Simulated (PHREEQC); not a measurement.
# Nickel, zinc or cadmium bath

Dissolve 0.068 mol/kgw CdSO4, 0.079 mol/kgw H3BO3 and 7.7e-05 mol/kgw FeSO4 at 25 °C. Closed to the air; pH follows from the charge balance.

Equilibrium calculation in PHREEQC: ion-association model, wateq4f.dat.

Task: Give the saturation index SI = log(IAP/K) of Cd(OH)2 (Cd(OH)2), Melanterite (FeSO4:7H2O), before anything precipitates. Which could form?

Result: Cd(OH)2 -5.06; Melanterite -4.60. All of them are undersaturated. (pH 5.27.)
